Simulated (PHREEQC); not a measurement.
Part of a PHREEQC output (ion-association model, phreeqc.dat) (species under 1e-09 mol/kgw left out):

```
Initial solution 1.

-----------------------------Solution composition------------------------------

	Elements           Molality       Moles

	Cl                1.494e-01   1.494e-01
	Li                8.000e-02   8.000e-02
	Mg                7.000e-04   7.000e-04
	Mn(2)             3.400e-02   3.400e-02

----------------------------Description of solution----------------------------

                                       pH  =   6.278      Charge balance
                                       pe  =   4.000
    Specific Conductance (µS/cm,  25°C)  = 13128
                        Density (g/cm³)  =   1.00271
                               Volume (L)  =   1.00501
                        Activity of water  =   0.996
                 Ionic strength (mol/kgw)  =   1.725e-01
                       Mass of water (kg)  =   1.000e+00
                 Total alkalinity (eq/kg)  =   2.753e-17
                       Temperature (°C)  =  25.00
                  Electrical balance (eq)  =   4.453e-14
 Percent error, 100*(Cat-|An|)/(Cat+|An|)  =   0.00
                               Iterations  =   4
                                  Total H  = 1.110124e+02
                                  Total O  = 5.550622e+01

----------------------------Distribution of species----------------------------

                                               Log       Log       Log    mole V
   Species          Molality    Activity  Molality  Activity     Gamma  cm³/mol

   H+              6.566e-07   5.275e-07    -6.183    -6.278    -0.095      0.00
   OH-             2.658e-08   1.910e-08    -7.576    -7.719    -0.143     -3.56
   H2O             5.551e+01   9.956e-01     1.744    -0.002     0.000     18.07
Cl            1.494e-01
   Cl-             1.435e-01   1.043e-01    -0.843    -0.982    -0.139     18.43
   MnCl+           5.498e-03   4.114e-03    -2.260    -2.386    -0.126     -2.89
   MnCl2           1.799e-04   1.872e-04    -3.745    -3.728     0.017     85.89
   MnCl3-          7.186e-06   5.377e-06    -5.143    -5.269    -0.126     44.14
Li            8.000e-02
   Li+             8.000e-02   6.118e-02    -1.097    -1.213    -0.116     -1.06
Mg            7.000e-04
   Mg+2            7.000e-04   2.486e-04    -3.155    -3.605    -0.450    -20.97
   MgOH+           2.206e-09   1.704e-09    -8.656    -8.769    -0.112     (0)
Mn(2)         3.400e-02
   Mn+2            2.831e-02   9.684e-03    -1.548    -2.014    -0.466    -17.68
   MnCl+           5.498e-03   4.114e-03    -2.260    -2.386    -0.126     -2.89
   MnCl2           1.799e-04   1.872e-04    -3.745    -3.728     0.017     85.89
   MnCl3-          7.186e-06   5.377e-06    -5.143    -5.269    -0.126     44.14
   MnOH+           6.278e-07   4.698e-07    -6.202    -6.328    -0.126     (0)

------------------------------Saturation indices-------------------------------

  Phase               SI** log IAP   log K(298 K,   1 atm)

  H2(g)           -20.60    -23.71   -3.10  H2
  H2O(g)           -1.50     -0.00    1.50  H2O
  Hausmannite      -8.86     52.17   61.03  Mn3O4
  Manganite        -4.52     20.82   25.34  MnOOH
  O2(g)           -42.08    -44.97   -2.89  O2
  Pyrochroite      -4.66     10.54   15.20  Mn(OH)2
  Pyrolusite      -10.29     31.09   41.38  MnO2:H2O

**For a gas, SI = log10(fugacity). Fugacity = pressure * phi / 1 atm.
  For ideal gases, phi = 1.
```

Problem. What share of the Mn does its main species hold, and what mean charge does dissolved Mn carry?

Solution. Mn+2 holds 83 % of the Mn; over all its species the charge per Mn is 1.83.

No solid was allowed to form. Species that the database lacks are ignored. Rows of some solids may be left out of the saturation table. The pe isn't typed and stays at its default of 4, so the indices of metals, sulfur and redox gases mean little.
